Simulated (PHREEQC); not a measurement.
0.73 g of hydrous ferric oxide (600 m²/g; 0.2 weak and 0.005 strong sites per Fe, Dzombak-Morel constants, diffuse double layer) in 1 kg of water with 0.1 mol/kgw of an inert sodium salt and 0.52 mmol/kgw NaAsO2, at 25 °C; the pH is set by adding NaOH or the inert anion's acid. No oxygen is let in. CO2 from the air is kept out. Precipitation was switched off in this run.

Base run: PHREEQC, ion-association model, wateq4f.dat. Each further column changes one thing. The table gives surface potential ψ (mV).

```csv
pH,base,background salt from 0.1 to 0.01 mol/kgw,oxide from 0.73 to 3.6 g/kgw,0.0027 mol/kgw ZnCl2 added
4,132,(withheld),143,130
4.75,121,152,130,120
5.12,113,140,121,112
5.88,90,110,96,94
6.25,78,94,83,90
7,49,58,52,95
7.75,16,(withheld),17,(withheld)
8.12,0,(withheld),0,97
8.88,-34,-41,-36,85
9.25,-50,-60,(withheld),(withheld)
10,-79,-96,(withheld),31
```

Some entries are withheld; supply them.


- 4, background salt from 0.1 to 0.01 mol/kgw: 173
- 7.75, background salt from 0.1 to 0.01 mol/kgw: 19
- 7.75, 0.0027 mol/kgw ZnCl2 added: 98
- 8.12, background salt from 0.1 to 0.01 mol/kgw: -1
- 9.25, oxide from 0.73 to 3.6 g/kgw: -53
- 9.25, 0.0027 mol/kgw ZnCl2 added: 70
- 10, oxide from 0.73 to 3.6 g/kgw: -84

 In at least one series the solution becomes supersaturated in solids that the run did not let form, among them Zn(OH)2-e, Zn5(OH)8Cl2.
